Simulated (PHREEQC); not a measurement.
PHREEQC input (ion-association model, phreeqc.dat):

```
SOLUTION 1
  temp 25
  units mmol/kgw
  pH 7 charge
  N(5) 7.2
  Pb 3.6
  Cl 0.989
  Ca 0.44
  Na 0.056
END
```

Output (species under 1e-12 mol/kgw left out):

```
Initial solution 1.

-----------------------------Solution composition------------------------------

	Elements           Molality       Moles

	Ca                4.400e-04   4.400e-04
	Cl                9.890e-04   9.890e-04
	N(5)              7.200e-03   7.200e-03
	Na                5.600e-05   5.600e-05
	Pb                3.600e-03   3.600e-03

----------------------------Description of solution----------------------------

                                       pH  =   4.309      Charge balance
                                       pe  =   4.000
    Specific Conductance (µS/cm,  25°C)  = 994
                        Density (g/cm³)  =   0.99812
                               Volume (L)  =   1.00313
                        Activity of water  =   1.000
                 Ionic strength (mol/kgw)  =   1.164e-02
                       Mass of water (kg)  =   1.000e+00
                 Total alkalinity (eq/kg)  =  -5.300e-05
                       Temperature (°C)  =  25.00
                  Electrical balance (eq)  =   9.738e-11
 Percent error, 100*(Cat-|An|)/(Cat+|An|)  =   0.00
                               Iterations  =   8
                                  Total H  = 1.110125e+02
                                  Total O  = 5.552782e+01

----------------------------Distribution of species----------------------------

                                               Log       Log       Log    mole V
   Species          Molality    Activity  Molality  Activity     Gamma  cm³/mol

   H+              5.405e-05   4.910e-05    -4.267    -4.309    -0.042      0.00
   OH-             2.307e-10   2.061e-10    -9.637    -9.686    -0.049     -4.02
   H2O             5.551e+01   9.998e-01     1.744    -0.000     0.000     18.07
Ca            4.400e-04
   Ca+2            4.400e-04   2.874e-04    -3.357    -3.542    -0.185    -17.91
   CaOH+           1.084e-12   9.711e-13   -11.965   -12.013    -0.048     (0)
Cl            9.890e-04
   Cl-             9.118e-04   8.154e-04    -3.040    -3.089    -0.049     18.15
   PbCl+           7.703e-05   6.899e-05    -4.113    -4.161    -0.048      8.01
   PbCl2           8.891e-08   8.915e-08    -7.051    -7.050     0.001     34.97
   PbCl3-          6.447e-11   5.774e-11   -10.191   -10.239    -0.048     66.02
N(5)          7.200e-03
   NO3-            6.981e-03   6.226e-03    -2.156    -2.206    -0.050     29.56
   PbNO3+          2.185e-04   1.957e-04    -3.660    -3.708    -0.048     (0)
Na            5.600e-05
   Na+             5.600e-05   5.024e-05    -4.252    -4.299    -0.047     -1.37
Pb            3.600e-03
   Pb+2            3.303e-03   2.125e-03    -2.481    -2.673    -0.192    -15.31
   PbNO3+          2.185e-04   1.957e-04    -3.660    -3.708    -0.048     (0)
   PbCl+           7.703e-05   6.899e-05    -4.113    -4.161    -0.048      8.01
   PbOH+           9.421e-07   8.438e-07    -6.026    -6.074    -0.048     (0)
   Pb2OH+3         1.083e-07   4.015e-08    -6.965    -7.396    -0.431     (0)
   PbCl2           8.891e-08   8.915e-08    -7.051    -7.050     0.001     34.97
   PbCl3-          6.447e-11   5.774e-11   -10.191   -10.239    -0.048     66.02
   Pb(OH)2         6.666e-12   6.684e-12   -11.176   -11.175     0.001     (0)

------------------------------Saturation indices-------------------------------

  Phase               SI** log IAP   log K(298 K,   1 atm)

  H2(g)           -16.67    -19.77   -3.10  H2
  H2O(g)           -1.50     -0.00    1.50  H2O
  Halite           -8.96     -7.39    1.57  NaCl
  O2(g)           -49.95    -52.84   -2.89  O2
  Pb(OH)2          -2.20      5.95    8.15  Pb(OH)2

**For a gas, SI = log10(fugacity). Fugacity = pressure * phi / 1 atm.
  For ideal gases, phi = 1.
```

Precipitation was switched off in this run. Species that the database lacks are ignored. Rows of some solids may be left out of the saturation table. The pe isn't typed and stays at its default of 4, so the indices of metals, sulfur and redox gases mean little.
